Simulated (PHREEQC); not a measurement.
Part of a PHREEQC output (ion-association model, wateq4f.dat) (species under 1e-09 mol/kgw left out):

```
Initial solution 1.

-----------------------------Solution composition------------------------------

	Elements           Molality       Moles

	Cd                1.700e-01   1.700e-01
	Cl                3.409e-01   3.409e-01
	Na                1.500e-04   1.500e-04

----------------------------Description of solution----------------------------

                                       pH  =   3.254      Charge balance
                                       pe  =   4.000
                        Activity of water  =   0.995
                 Ionic strength (mol/kgw)  =   1.778e-01
                       Mass of water (kg)  =   1.000e+00
                 Total alkalinity (eq/kg)  =  -7.000e-04
                       Temperature (°C)  =  46.00
                  Electrical balance (eq)  =  -2.403e-12
 Percent error, 100*(Cat-|An|)/(Cat+|An|)  =  -0.00
                               Iterations  =   9
                                  Total H  = 1.110131e+02
                                  Total O  = 5.550622e+01

----------------------------Distribution of species----------------------------

                                               Log       Log       Log    mole V
   Species          Molality    Activity  Molality  Activity     Gamma  cm³/mol

   H+              7.001e-04   5.575e-04    -3.155    -3.254    -0.099      0.00
   H2O             5.551e+01   9.946e-01     1.744    -0.002     0.000     18.20
Cd            1.700e-01
   CdCl+           1.057e-01   7.856e-02    -0.976    -1.105    -0.129     (0)
   CdCl2           3.598e-02   3.748e-02    -1.444    -1.426     0.018     (0)
   Cd+2            2.374e-02   7.236e-03    -1.625    -2.141    -0.516     (0)
   CdCl3-          4.553e-03   3.383e-03    -2.342    -2.471    -0.129     (0)
   CdOHCl          8.442e-08   8.794e-08    -7.074    -7.056     0.018     (0)
   CdOH+           6.190e-09   4.600e-09    -8.208    -8.337    -0.129     (0)
   Cd2OH+3         1.850e-09   1.277e-10    -8.733    -9.894    -1.161     (0)
Cl            3.409e-01
   Cl-             1.495e-01   1.065e-01    -0.825    -0.973    -0.147     (0)
   CdCl+           1.057e-01   7.856e-02    -0.976    -1.105    -0.129     (0)
   CdCl2           3.598e-02   3.748e-02    -1.444    -1.426     0.018     (0)
   CdCl3-          4.553e-03   3.383e-03    -2.342    -2.471    -0.129     (0)
   CdOHCl          8.442e-08   8.794e-08    -7.074    -7.056     0.018     (0)
Na            1.500e-04
   Na+             1.500e-04   1.112e-04    -3.824    -3.954    -0.130     (0)

------------------------------Saturation indices-------------------------------

  Phase               SI** log IAP   log K(319 K,   1 atm)

  Cd(gamma)       -22.86    -10.14   12.72  Cd
  Cd(OH)2          -9.29      4.36   13.65  Cd(OH)2
  Cd(OH)2(a)       -8.37      4.36   12.73  Cd(OH)2
  CdCl2            -3.19     -4.09   -0.90  CdCl2
  CdCl2:2.5H2O     -2.23     -4.09   -1.86  CdCl2:2.5H2O
  CdCl2:H2O        -2.29     -4.09   -1.80  CdCl2:H2O
  CdMetal         -22.76    -10.14   12.62  Cd
  CdOHCl           -3.02      0.14    3.16  CdOHCl
  H2(g)           -14.51    -17.74   -3.23  H2
  H2O(g)           -1.00     -0.00    1.00  H2O
  Halite           -6.55     -4.93    1.63  NaCl
  Monteponite      -8.21      4.36   12.58  CdO
  O2(g)           -47.56    -50.57   -3.01  O2

**For a gas, SI = log10(fugacity). Fugacity = pressure * phi / 1 atm.
  For ideal gases, phi = 1.
```

### Question
What share of the Cd does its main species hold, and what mean charge does dissolved Cd carry?

### Answer
CdCl+ holds 62 % of the Cd; over all its species the charge per Cd is 0.87.

This is a speciation only: nothing precipitates in the calculation. Away from 25 °C the constants follow the database's enthalpies or fits; those with neither stay at their 25 °C values. Rows of some solids may be left out of the saturation table. The pe isn't typed and stays at its default of 4, so the indices of metals, sulfur and redox gases mean little. Solids whose constants lack an enthalpy keep their 25 °C log K in the table.
